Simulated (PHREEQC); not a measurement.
PHREEQC input (Pitzer model, pitzer.dat):

```
SOLUTION 1
  temp 25
  units mmol/kgw
  pH 7 charge
  Na 1.8
END
```

Output (species under 1e-08 mol/kgw left out):

```
Initial solution 1.

-----------------------------Solution composition------------------------------

	Elements           Molality       Moles

	Na                1.800e-03   1.800e-03

----------------------------Description of solution----------------------------

                                       pH  =  11.230      Charge balance
                                       pe  =   4.000
    Specific Conductance (µS/cm,  25°C)  = 431
                        Density (g/cm³)  =   0.99712
                               Volume (L)  =   1.00296
                        Activity of water  =   1.000
                 Ionic strength (mol/kgw)  =   1.800e-03
                       Mass of water (kg)  =   1.000e+00
                 Total alkalinity (eq/kg)  =   1.800e-03
                       Temperature (°C)  =  25.00
                  Electrical balance (eq)  =   2.347e-12
 Percent error, 100*(Cat-|An|)/(Cat+|An|)  =   0.00
                               Iterations  =  10
                         Gamma iterations  =   2
                      Osmotic coefficient  =   0.98477
                         Density of water  =   0.99704
                                  Total H  = 1.110142e+02
                                  Total O  = 5.550802e+01

----------------------------Distribution of species----------------------------

                                                    MacInnes  MacInnes
                                MacInnes       Log       Log       Log    mole V
   Species          Molality    Activity  Molality  Activity     Gamma  cm³/mol

   OH-             1.800e-03   1.717e-03    -2.745    -2.765    -0.020     -4.10
   H2O             5.551e+01   9.999e-01     1.744    -0.000     0.000     18.07
Na            1.800e-03
   Na+             1.800e-03   1.717e-03    -2.745    -2.765    -0.020     -1.46

------------------------------Saturation indices-------------------------------

  Phase               SI** log IAP   log K(298 K,   1 atm)

  H2O(g)           -1.50     -0.00    1.50  H2O

**For a gas, SI = log10(fugacity). Fugacity = pressure * phi / 1 atm.
  For ideal gases, phi = 1.
```

Precipitation was switched off in this run. Rows of some solids may be left out of the saturation table. The pe isn't typed and stays at its default of 4, so the indices of metals, sulfur and redox gases mean little.
